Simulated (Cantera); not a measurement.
What does this Cantera script print?

```python
import numpy as np
import cantera as ct

gas_names = """
    VO2
""".split()
cond_names = """
    VO(s) VO(L) V2O3(s) V2O3(L)
""".split()


def load(file, names, dense=False):
    # The tables refer to 1 bar. Condensed volumes are neglected.
    table = {s.name: s for s in ct.Species.list_from_file(file)}
    out = []
    for n in names:
        d = dict(table[n].input_data)
        d["thermo"] = dict(d["thermo"], **{"reference-pressure": 1e5})
        if dense:
            d["equation-of-state"] = {"model": "constant-volume", "density": "1e6 g/cm^3"}
        out.append(ct.Species.from_dict(d))
    return out


species = {s.name: s for s in load("nasa_gas.yaml", gas_names) + load("nasa_condensed.yaml", cond_names)}
# Each term lists the table entries of one substance; the one whose range holds T is used.
reactions = {
    'VO2(g) + VO = V2O3':
        [(-1, ['VO2']), (-1, ['VO(s)', 'VO(L)']), (1, ['V2O3(s)', 'V2O3(L)'])],
}


def pick(names, T):
    return next(species[n] for n in names if species[n].thermo.min_temp <= T <= species[n].thermo.max_temp)


results = []
for label, terms in reactions.items():
    print(label)
    print("     T/K   dH/kJ  dS/(J/K)   dG/kJ   log10 K")
    for T in [975, 1025, 1075, 1125, 1175]:
        used = [(nu, pick(names, T)) for nu, names in terms]
        dH = sum(nu * s.thermo.h(T) for nu, s in used) / 1e6
        dS = sum(nu * s.thermo.s(T) for nu, s in used) / 1e3
        dG = dH - T * dS / 1e3
        logK = -dG * 1e6 / (ct.gas_constant * T * np.log(10))
        results.append((label, T, dH, dS, dG, logK, [s.name for _, s in used]))
        print(f"{T:8g} {dH:8.1f} {dS:8.1f} {dG:8.1f} {logK:8.2f}")
```

It prints:

```
VO2(g) + VO = V2O3
     T/K   dH/kJ  dS/(J/K)   dG/kJ   log10 K
     975   -540.2   -181.8   -363.0    19.45
    1025   -539.2   -180.7   -353.9    18.03
    1075   -538.1   -179.7   -344.9    16.76
    1125   -536.9   -178.7   -335.9    15.60
    1175   -535.8   -177.6   -327.0    14.54
```

Standard-state values (1 bar) from the NASA 1993 polynomials, evaluated with Cantera. VO: taken at fixed stoichiometry. Condensed species are held in their standard states even where they would react or evaporate.
